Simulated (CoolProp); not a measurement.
The fluid at 281.52 K and 2.43 MPa is throttled through a valve to 0.717 MPa with no heat exchange. The same conditions are run with several fluids, on thermodynamics alone (safety and materials aside).

The numbers come from the reference Helmholtz-energy equation of state of each fluid (CHF3 (R23): Penoncello 2003; ethylene: Smukala 2000; methane: Setzmann 1991; oxygen: Schmidt 1985; CF4 (R14): Platzer 1990) in CoolProp. The equations of Platzer and Polt are older, rougher fits.

Task: Rank CHF3 (R23), ethylene, methane, oxygen, CF4 (R14) by temperature change (K), highest first.

Result: oxygen (-5.1), methane (-8.5), CF4 (R14) (-11.5), ethylene (-24.0), CHF3 (R23) (-32.9)

```
fluid       final density (kg/m³)
----------  ---------------------
CHF3 (R23)                   27.4
ethylene                     10.1
methane                      5.16
oxygen                       10.0
CF4 (R14)                    29.2
```
